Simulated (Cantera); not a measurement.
What does this Cantera script print?

```python
import numpy as np
import cantera as ct

gas_names = """
    F FO FO2 F2 F2O FS2F,fluorodisu H HF HOF HO2 HSO3F H2 H2F2 H2O H2O2 H2S H2SO4 H3F3 H4F4 H5F5 H6F6
    H7F7 O OH O2 O3 S SF SF2 SF3 SF4 SF5 SF6 SH SO SOF2 SO2 SO2F2 SO3 S2 S2F2,thiothiony S2O S8
""".split()
cond_names = """
    H2O(s) H2O(L) H2SO4(L) S(cr1) S(cr2) S(L)
""".split()


# ... load() reads the species with a 1 bar reference pressure and builds the phases ...
atoms = {
    'SF6': {'S': 1, 'F': 6},
    'H2O': {'H': 2, 'O': 1},
    'H2': {'H': 2},
}
top_T = {}  # K; cautious upper limits of use, not melting points


# ... equilibrate(T, P, feed) seeds the gas with the atoms and calls Mixture.equilibrate('TP', solver="vcs", rtol=1e-11, max_steps=5000) ...
results = []
feed = {'SF6': 1, 'H2O': 1.5, 'H2': 2.6}  # mol
P = 1000  # Pa
for T in [800, 1000, 1200, 1400, 1600, 1800, 2000, 2200, 2400, 2600, 2800, 3000]:
    mix = equilibrate(T, P, feed)
    results.append((T, P, feed, dict(zip(mix.species_names, mix.species_moles))))

top = {s: max(r[3][s] / sum(r[3][g] for g in gas_names) for r in results) for s in gas_names}
cols = sorted((s for s in top if top[s] > 1e-06), key=lambda s: -top[s])[:6]
seen = [c for c in cond_names if any(r[3].get(c, 0) > 1e-12 for r in results)]
print("log10 of partial pressures in bar; condensed amounts in mol")
print(f"{'T/K':>10s}" + "".join(f"{s[:9]:>10s}" for s in cols + seen))
for T, P, feed, n in results:
    ng = sum(n[g] for g in gas_names)
    print(f"{T:10.4g}" + "".join(f"{np.log10(max(n[s] / ng * P / 1e5, 1e-99)):10.3f}" for s in cols)
          + "".join(f"{n.get(c, 0):10.4g}" for c in seen))
```

Output:

```
log10 of partial pressures in bar; condensed amounts in mol
       T/K        HF         H       H2O         O        H2         S
       800    -2.107   -14.237    -2.896   -23.881    -5.399   -12.676
      1000    -2.108   -10.893    -2.883   -18.249    -4.497    -9.838
      1200    -2.109    -8.674    -2.901   -14.458    -3.939    -7.953
      1400    -2.111    -7.110    -2.946   -11.720    -3.595    -6.618
      1600    -2.113    -5.955    -3.013    -9.650    -3.380    -5.631
      1800    -2.116    -5.068    -3.093    -8.033    -3.244    -4.886
      2000    -2.121    -4.370    -3.182    -6.733    -3.163    -4.330
      2200    -2.128    -3.818    -3.273    -5.647    -3.137    -3.949
      2400    -2.140    -3.387    -3.371    -4.701    -3.177    -3.738
      2600    -2.161    -3.063    -3.549    -3.912    -3.294    -3.604
      2800    -2.201    -2.836    -3.947    -3.376    -3.499    -3.415
      3000    -2.266    -2.690    -4.571    -3.088    -3.778    -3.231
```

Cantera equilibrium calculation (NASA polynomials, part measured and part estimated; ideal gas, pure solids and liquids). Gases not in the tables: S3 to S7.
